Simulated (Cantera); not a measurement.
Cantera with NASA thermochemical tables; ideal gases at 1 bar, condensed phases pure. Values are per mole of reaction as written; species without (g) are pure solids or liquids, kept so even where they would boil at 1 bar. VN, VO: taken at fixed stoichiometry.

3 VO + 3 N(g) ⇌ 3 VN + O₃(g)

| T (K) | ΔH° (kJ) | ΔS° (J/K) | ΔG° (kJ) | log10 K |
|---|---|---|---|---|
| 300 | ? | ? | ? | ? |
| 648 | ? | ? | ? | ? |
| 848 | ? | ? | ? | ? |
| 1048 | ? | ? | ? | ? |
| 1248 | -660.7 | -271.5 | -321.9 | 13.47 |
| 1448 | -666.9 | -276.1 | -267.2 | 9.64 |
| 1648 | -673.2 | -280.1 | -211.5 | 6.70 |
| 1848 | -679.3 | -283.6 | -155.1 | 4.39 |

**Question.** Complete the blanks.

**Answer.** 
- 300, ΔH° (kJ): -632.4
- 300, ΔS° (J/K): -226.5
- 300, ΔG° (kJ): -564.5
- 300, log10 K: 98.28
- 648, ΔH° (kJ): -644.2
- 648, ΔS° (J/K): -253.6
- 648, ΔG° (kJ): -479.9
- 648, log10 K: 38.68
- 848, ΔH° (kJ): -649.5
- 848, ΔS° (J/K): -260.7
- 848, ΔG° (kJ): -428.4
- 848, log10 K: 26.39
- 1048, ΔH° (kJ): -654.9
- 1048, ΔS° (J/K): -266.4
- 1048, ΔG° (kJ): -375.7
- 1048, log10 K: 18.73
